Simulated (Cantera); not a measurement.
Charge: 1 mol SiC, 1 mol H2O, 2.4 mol N2, equilibrated at 13.5 Torr.

Method: chemical equilibrium by Gibbs-energy minimisation in Cantera with the NASA 1993 tables (ideal gas, pure condensed phases). Candidate condensed phases: C, C6H6, C7H8, C8H18, H2O, Si, SiC, SiO2, Si2N2O, Si3N4; 151 gas species. N2 is the only nitrogen source here; it is nearly inert below about 1500 K, so the nitride shown seldom forms there in practice. Equilibrium is a limit: real reactors are often held back by kinetics, nucleation or transport.

Over these rows the condensed part is C(graphite) + Si2N2O(s). Partial pressures as log10 of bar:

```tsv
T (K)	1000/T (1/K)	log p SiO	log p N2	log p H2	log p CO
1223	0.8177	-9.05	-2.00	-2.28	-2.58
1273	0.7855	?	-2.00	-2.28	-2.58
1323	0.7559	-7.70	-2.00	-2.28	-2.58
1373	0.7283	-7.11	-2.00	-2.28	-2.58
1423	0.7027	-6.55	-2.00	-2.28	-2.58
1473	0.6789	-6.03	-2.00	-2.28	-2.58
```

### Question
Fit log p(SiO) = a + b·(1000/T) to the five rows, give the apparent enthalpy, and predict the row at 1273 K.

### Answer
Means: 1000/T = 0.7367, log p = -7.288. Sxy = -0.249932, Sxx = 0.0114970, so b = -21.74 and a = -7.288 − (-21.74)×0.7367 = 8.73.
Apparent enthalpy: −19.145 × (-21.74) = 416 kJ/mol. With the condensed phases at unit activity, 1/2 Si2N2O(s) + 1/2 CO(g) = SiO(g) + 1/2 C(graphite) + 1/2 N2(g) links this pressure to the main gases: over the six rows their terms move log p by +0.00 in all, so the slope is close to that reaction's ΔH°. The five rows lie within 0.01 of the line.
Prediction at 1273 K: 8.73 + (-21.74)×0.7855 = -8.35. The computed value is -8.35, 0.00 from the line.
